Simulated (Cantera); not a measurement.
A Cantera script and what it prints.

```python
import numpy as np
import cantera as ct

gas_names = """
    O2 H2O
""".split()
cond_names = """
    Cu(cr) CuO(s) CuO2H2(s) Cu2O(s)
""".split()


def load(file, names, dense=False):
    # The tables refer to 1 bar. Condensed volumes are neglected.
    table = {s.name: s for s in ct.Species.list_from_file(file)}
    out = []
    for n in names:
        d = dict(table[n].input_data)
        d["thermo"] = dict(d["thermo"], **{"reference-pressure": 1e5})
        if dense:
            d["equation-of-state"] = {"model": "constant-volume", "density": "1e6 g/cm^3"}
        out.append(ct.Species.from_dict(d))
    return out


species = {s.name: s for s in load("nasa_gas.yaml", gas_names) + load("nasa_condensed.yaml", cond_names)}
T = 600
g = {n: (s.thermo.h(T) - T * s.thermo.s(T)) / (ct.gas_constant * T * np.log(10)) for n, s in species.items()}
valid = cond_names  # the entries whose range holds T


def stable(la, lb):
    # potentials (over RT ln 10) of the two non-metals from log10 p(O2) and log10 p(H2O) in bar
    mu = {}
    mu["O"] = (g["O2"] + la) / 2
    mu["H"] = (g["H2O"] + lb - 1 * mu["O"]) / 2
    cost = {}
    for n in valid:
        c = species[n].composition
        cost[n] = (g[n] - sum(c.get(e, 0) * m for e, m in mu.items())) / c["Cu"]
    return min(cost, key=cost.get)


results = []
for lb in [1, -1.8, -4.5, -7.2, -10, -12.8, -15.5, -18.2, -21, -23.8, -26.5, -29.2, -32]:
    row = [stable(la, lb) for la in [-49, -46.5, -44, -41.5, -39, -36.5, -34, -31.5, -29, -26.5, -24, -21.5, -19, -16.5, -14, -11.5, -9, -6.5, -4, -1.5, 1]]
    results.append(row)
    print(f"{lb:6.1f}  " + " ".join(f"{valid.index(n):x}" for n in row))
print("key: " + ", ".join(f"{i:x} {n}" for i, n in enumerate(valid)))
```

Result:

```
   1.0  0 0 0 0 0 0 0 0 0 0 0 3 3 3 3 1 1 1 1 1 1
  -1.8  0 0 0 0 0 0 0 0 0 0 0 3 3 3 3 1 1 1 1 1 1
  -4.5  0 0 0 0 0 0 0 0 0 0 0 3 3 3 3 1 1 1 1 1 1
  -7.2  0 0 0 0 0 0 0 0 0 0 0 3 3 3 3 1 1 1 1 1 1
 -10.0  0 0 0 0 0 0 0 0 0 0 0 3 3 3 3 1 1 1 1 1 1
 -12.8  0 0 0 0 0 0 0 0 0 0 0 3 3 3 3 1 1 1 1 1 1
 -15.5  0 0 0 0 0 0 0 0 0 0 0 3 3 3 3 1 1 1 1 1 1
 -18.2  0 0 0 0 0 0 0 0 0 0 0 3 3 3 3 1 1 1 1 1 1
 -21.0  0 0 0 0 0 0 0 0 0 0 0 3 3 3 3 1 1 1 1 1 1
 -23.8  0 0 0 0 0 0 0 0 0 0 0 3 3 3 3 1 1 1 1 1 1
 -26.5  0 0 0 0 0 0 0 0 0 0 0 3 3 3 3 1 1 1 1 1 1
 -29.2  0 0 0 0 0 0 0 0 0 0 0 3 3 3 3 1 1 1 1 1 1
 -32.0  0 0 0 0 0 0 0 0 0 0 0 3 3 3 3 1 1 1 1 1 1
key: 0 Cu(cr), 1 CuO(s), 2 CuO2H2(s), 3 Cu2O(s)
```

Cantera with NASA thermochemical tables; ideal gases at 1 bar, condensed phases pure. Part of the grid cannot be reached: there another gas would pass 10 bar, or a non-metal would condense.
